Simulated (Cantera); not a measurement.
Cantera run:

```python
import numpy as np
import cantera as ct

gas_names = """
    Fe H H2 H2S N NH NH2 NH3 N2 N2H2 N2H4 S SH SN S2 S8
""".split()
cond_names = """
    Fe(a) Fe(c) Fe(d) Fe(L) FeS(a) FeS(b) FeS(c) FeS(L) FeS2(s) S(cr1) S(cr2) S(L)
""".split()


# ... load() reads the species with a 1 bar reference pressure and builds the phases ...
atoms = {
    'FeS2': {'Fe': 1, 'S': 2},
    'H2': {'H': 2},
    'N2': {'N': 2},
}
top_T = {'FeS2(s)': 1010}  # K; cautious upper limits of use, not melting points


# ... equilibrate(T, P, feed) seeds the gas with the atoms and calls Mixture.equilibrate('TP', solver="vcs", rtol=1e-11, max_steps=5000) ...
results = []
P = 29  # Pa
for T in [998, 1048, 1098, 1148, 1198, 1248, 1298, 1348, 1398, 1448, 1498]:
    for m in [9.9, 12, 15, 19, 24, 30, 38, 47, 59, 74, 92]:
        feed = {'FeS2': 1, 'H2': 2.8, 'N2': m}  # mol
        mix = equilibrate(T, P, feed)
        results.append((T, P, feed, dict(zip(mix.species_names, mix.species_moles))))

for T, P, feed, n in results:
    print(f"{T:7g} {feed['N2']:10.4g}  " + (" + ".join(c for c in cond_names if n.get(c, 0) > 1e-12) or "gas only"))
```

It prints:

```
    998        9.9  FeS(c)
    998         12  FeS(c)
    998         15  FeS(c)
    998         19  FeS(c)
    998         24  FeS(c)
    998         30  FeS(c)
    998         38  FeS(c)
    998         47  FeS(c)
    998         59  FeS(c)
    998         74  FeS(c)
    998         92  FeS(c)
   1048        9.9  FeS(c)
   1048         12  FeS(c)
   1048         15  FeS(c)
   1048         19  FeS(c)
   1048         24  FeS(c)
   1048         30  FeS(c)
   1048         38  FeS(c)
   1048         47  FeS(c)
   1048         59  FeS(c)
   1048         74  FeS(c)
   1048         92  FeS(c)
   1098        9.9  FeS(c)
   1098         12  FeS(c)
   1098         15  FeS(c)
   1098         19  FeS(c)
   1098         24  FeS(c)
   1098         30  FeS(c)
   1098         38  FeS(c)
   1098         47  FeS(c)
   1098         59  FeS(c)
   1098         74  FeS(c)
   1098         92  FeS(c)
   1148        9.9  FeS(c)
   1148         12  FeS(c)
   1148         15  FeS(c)
   1148         19  FeS(c)
   1148         24  FeS(c)
   1148         30  FeS(c)
   1148         38  FeS(c)
   1148         47  FeS(c)
   1148         59  FeS(c)
   1148         74  FeS(c)
   1148         92  FeS(c)
   1198        9.9  FeS(c)
   1198         12  FeS(c)
   1198         15  FeS(c)
   1198         19  FeS(c)
   1198         24  FeS(c)
   1198         30  FeS(c)
   1198         38  FeS(c)
   1198         47  FeS(c)
   1198         59  FeS(c)
   1198         74  FeS(c)
   1198         92  FeS(c)
   1248        9.9  FeS(c)
   1248         12  FeS(c)
   1248         15  FeS(c)
   1248         19  FeS(c)
   1248         24  FeS(c)
   1248         30  FeS(c)
   1248         38  FeS(c)
   1248         47  FeS(c)
   1248         59  FeS(c)
   1248         74  FeS(c)
   1248         92  FeS(c)
   1298        9.9  FeS(c)
   1298         12  FeS(c)
   1298         15  FeS(c)
   1298         19  FeS(c)
   1298         24  FeS(c)
   1298         30  FeS(c)
   1298         38  FeS(c)
   1298         47  FeS(c)
   1298         59  FeS(c)
   1298         74  FeS(c)
   1298         92  FeS(c)
   1348        9.9  FeS(c)
   1348         12  FeS(c)
   1348         15  FeS(c)
   1348         19  FeS(c)
   1348         24  FeS(c)
   1348         30  FeS(c)
   1348         38  FeS(c)
   1348         47  FeS(c)
   1348         59  FeS(c)
   1348         74  FeS(c)
   1348         92  FeS(c)
   1398        9.9  FeS(c)
   1398         12  FeS(c)
   1398         15  FeS(c)
   1398         19  FeS(c)
   1398         24  FeS(c)
   1398         30  FeS(c)
   1398         38  FeS(c)
   1398         47  Fe(c) + FeS(c)
   1398         59  Fe(c) + FeS(c)
   1398         74  Fe(c) + FeS(c)
   1398         92  Fe(c)
   1448        9.9  FeS(c)
   1448         12  FeS(c)
   1448         15  Fe(c) + FeS(c)
   1448         19  Fe(c) + FeS(c)
   1448         24  Fe(c) + FeS(c)
   1448         30  Fe(c) + FeS(c)
   1448         38  Fe(c)
   1448         47  Fe(c)
   1448         59  Fe(c)
   1448         74  Fe(c)
   1448         92  Fe(c)
   1498        9.9  Fe(c) + FeS(L)
   1498         12  Fe(c) + FeS(L)
   1498         15  Fe(c)
   1498         19  Fe(c)
   1498         24  Fe(c)
   1498         30  Fe(c)
   1498         38  Fe(c)
   1498         47  Fe(c)
   1498         59  Fe(c)
   1498         74  Fe(c)
   1498         92  Fe(c)
```

Equilibrium computed with Cantera from the NASA thermochemical tables; the gas is ideal and each condensed phase is pure. Metal and sulfide melt together well below either melting point, which pure phases cannot show. Mutual solubility and eutectic melting of coexisting phases are not modelled. FeS: taken at fixed stoichiometry.
